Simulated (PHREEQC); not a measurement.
A made-up water analysis in mg/kgw, 20 °C, pH 7.72, pe 11.1: Na 6010; K 353; Ca 314; Mg 176; Cl 6440; S(6) as SO4 5650; Alkalinity as HCO3 1.33; O(0) (dissolved oxygen) 8.32; Ba 2.75; Ni 16.6.

Valence states are taken as typed.

Computed with PHREEQC (ion-association model, wateq4f.dat).

This is a speciation only: nothing precipitates in the calculation.

Task: Predict the ionic strength, charge-balance error.

Result: ionic strength 0.327 mol/kgw; charge-balance error 0.3 %.

Task: In which forms is Ca present?

Result: Ca+2 66 %, CaSO4 34 % of the Ca.

Saturation is exceeded, for instance for Barite, Ni(OH)2; the values hold only as long as no solid forms. Species that the database lacks are ignored.
